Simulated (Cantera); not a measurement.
Source: NASA polynomial tables (part measured, part estimated), evaluated in Cantera. Values are per mole of reaction as written; species without (g) are pure solids or liquids, kept so even where they would boil at 1 bar.

**Question.** Between 300 and 773 K, where is each reaction favourable under standard conditions?
- 3 CaF₂ + 2 N(g) ⇌ 2 NF₃(g) + 3 Ca

**Answer.** 
- 3 CaF₂ + 2 N(g) ⇌ 2 NF₃(g) + 3 Ca: ΔG° is 2428 kJ at 300 K and 2377 kJ at 773 K; it stays positive (K < 1). ΔH° is 2449 kJ and ΔS° 93 J/K at 773 K.
